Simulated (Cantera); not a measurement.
## Equilibrium for carbon deposition, reforming and gasification: CO + NH₃ + H₂

A closed system holds: 1 mol CO, 0.82 mol NH₃, 29 mol H₂, at 36.0 Torr.

Method: chemical equilibrium by Gibbs-energy minimisation in Cantera with the NASA 1993 tables (ideal gas, pure condensed phases). Candidate condensed phases: C, C₆H₆, C₇H₈, C₈H₁₈, H₂O; 136 gas species. The numbers say what is thermodynamically allowed, not how fast it happens.

From 973 K to 2573 K nothing is condensed. The main C-bearing gas is CO throughout.

```csv
T (K),log p H₂,log p H,log p CO,log p N₂,log p CH₄,log p H₂O,log p CO₂
973,-1.34,-9.64,-2.85,-3.20,-3.97,-3.99,-5.30
1173,-1.34,-7.60,-2.82,-3.21,-5.00,-5.00,-6.59
1373,-1.34,-6.15,-2.82,-3.21,-5.77,-5.69,-7.49
1573,-1.34,-5.06,-2.82,-3.21,-6.55,-6.01,-7.95
1773,-1.34,-4.22,-2.82,-3.21,-7.32,-6.07,-8.12
1973,-1.34,-3.54,-2.82,-3.21,-7.98,-6.08,-8.22
2173,-1.35,-2.99,-2.82,-3.21,-8.54,-6.09,-8.28
2373,-1.37,-2.54,-2.83,-3.22,-9.02,-6.11,-8.34
2573,-1.41,-2.17,-2.85,-3.24,-9.48,-6.15,-8.40
```
log p: log10 of the partial pressure in bar; nothing condenses.
